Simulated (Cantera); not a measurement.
Feed: 1 mol SiO2, a varied amount of HF, equilibrated at 12.0 Torr.

Cantera equilibrium calculation (NASA polynomials, part measured and part estimated; ideal gas, pure solids and liquids). Candidate condensed phases: H2O, Si, SiO2; 38 gas species. The tables' values for SiF2, SiF3 are old estimates. The tables hold silica as quartz up to 1696 K and as liquid above; real silica turns to tridymite and cristobalite and melts near 1996 K. Equilibrium is a limit: real reactors are often held back by kinetics, nucleation or transport.

Question: What condenses at these points (T in K, n(HF) in mol): (800, 25); (1250, 18); (1300, 23); (1150, 4.7); (1150, 20)?

Answer: 
```tsv
T (K)	n(HF) in mol	condensed phases	Si condensed (%)
800	25	gas only	0.0
1250	18	gas only	0.0
1300	23	gas only	0.0
1150	4.7	SiO2	59.1
1150	20	gas only	0.0
```
